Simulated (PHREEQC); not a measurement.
Consider water at 25 °C with 0.0012 mol KOH and 1.95e-05 mol H4SiO4 per kg of water. Closed to the air; pH follows from the charge balance.

All values are PHREEQC results (ion-association model, wateq4f.dat), not measurements.

**Question.** Give the saturation index SI = log(IAP/K) of SiO2(a) (SiO2), Chalcedony (SiO2), before anything precipitates. Which could form?

**Answer.** SiO2(a) -3.27; Chalcedony -2.43. All of them are undersaturated. (pH 11.05.)
